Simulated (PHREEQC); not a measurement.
# Brine: an equilibrium model

A solution holds 0.39 mol MgSO4, 2.8 mol KCl and 2.7 mol KBr per kg of water, at 25 °C. Closed to the air; pH follows from the charge balance.

Computed with PHREEQC (Pitzer model, pitzer.dat).

### Question
Give the saturation index SI = log(IAP/K) of Epsomite (MgSO4:7H2O), Leonite (K2Mg(SO4)2:4H2O), Sylvite (KCl), Bischofite (MgCl2:6H2O), Carnallite (KMgCl3:6H2O), Brucite (Mg(OH)2), Kainite (KMgClSO4:3H2O), before anything precipitates. Which could form?

### Answer
Epsomite -1.45; Leonite -0.23; Sylvite -0.11; Bischofite -4.98; Carnallite -4.02; Brucite -5.67; Kainite -1.91. All of them are undersaturated.
